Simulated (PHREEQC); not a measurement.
PHREEQC input (Pitzer model, pitzer.dat):

```
SOLUTION 1
  temp 25
  units mol/kgw
  pH 7 charge
  Na 3.2
  S(6) 0.37
  K 0.74
  Si 0.000355
END
```

Output:

```
Initial solution 1.

-----------------------------Solution composition------------------------------

	Elements           Molality       Moles

	K                 7.400e-01   7.400e-01
	Na                3.200e+00   3.200e+00
	S(6)              3.700e-01   3.700e-01
	Si                3.550e-04   3.550e-04

----------------------------Description of solution----------------------------

                                       pH  =  14.583      Charge balance
                                       pe  =   4.000
    Specific Conductance (µS/cm,  25°C)  = 341224
                        Density (g/cm³)  =   1.15637
                               Volume (L)  =   1.03124
                        Activity of water  =   0.862
                 Ionic strength (mol/kgw)  =   4.310e+00
                       Mass of water (kg)  =   1.000e+00
                 Total alkalinity (eq/kg)  =   3.200e+00
                       Temperature (°C)  =  25.00
                  Electrical balance (eq)  =   9.629e-12
 Percent error, 100*(Cat-|An|)/(Cat+|An|)  =   0.00
                               Iterations  =  25
                         Gamma iterations  =   5
                      Osmotic coefficient  =   1.09684
                         Density of water  =   0.99704
                                  Total H  = 1.142124e+02
                                  Total O  = 6.018693e+01

----------------------------Distribution of species----------------------------

                                                    MacInnes  MacInnes
                                MacInnes       Log       Log       Log    mole V
   Species          Molality    Activity  Molality  Activity     Gamma  cm³/mol

   OH-             3.199e+00   3.344e+00     0.505     0.524     0.019      2.52
   H+              6.762e-15   2.609e-15   -14.170   -14.583    -0.414      0.00
   H2O             5.551e+01   8.621e-01     1.744    -0.064     0.000     18.07
K             7.400e-01
   K+              7.400e-01   5.666e-01    -0.131    -0.247    -0.116     11.38
Na            3.200e+00
   Na+             3.200e+00   2.015e+00     0.505     0.304    -0.201      0.85
S(6)          3.700e-01
   SO4-2           3.700e-01   8.161e-03    -0.432    -2.088    -1.656     24.52
   HSO4-           3.020e-15   2.029e-15   -14.520   -14.693    -0.173     41.83
Si            3.550e-04
   H2SiO4-2        3.546e-04   3.796e-06    -3.450    -5.421    -1.970     (0)
   H3SiO4-         3.792e-07   1.456e-07    -6.421    -6.837    -0.416     29.90
   H4SiO4          1.827e-12   2.576e-12   -11.738   -11.589     0.149     52.08

------------------------------Saturation indices-------------------------------

  Phase               SI** log IAP   log K(298 K,   1 atm)

  Arcanite         -0.70     -2.58   -1.88  K2SO4
  Chalcedony       -7.91    -11.46   -3.55  SiO2
  Glaserite        -0.81     -4.61   -3.80  NaK3(SO4)2
  H2O(g)           -1.57     -0.06    1.50  H2O
  Mirabilite       -0.88     -2.12   -1.24  Na2SO4:10H2O
  Misenite        -93.29   -104.09  -10.81  K8H6(SO4)7
  Quartz           -7.48    -11.46   -3.98  SiO2
  SiO2(a)          -8.80    -11.46   -2.66  SiO2
  Thenardite       -1.18     -1.48   -0.30  Na2SO4

**For a gas, SI = log10(fugacity). Fugacity = pressure * phi / 1 atm.
  For ideal gases, phi = 1.
```

Precipitation was switched off in this run. In brines, pH and single-ion activities rest on the MacInnes convention. Rows of some solids may be left out of the saturation table. The pe isn't typed and stays at its default of 4, so the indices of metals, sulfur and redox gases mean little.
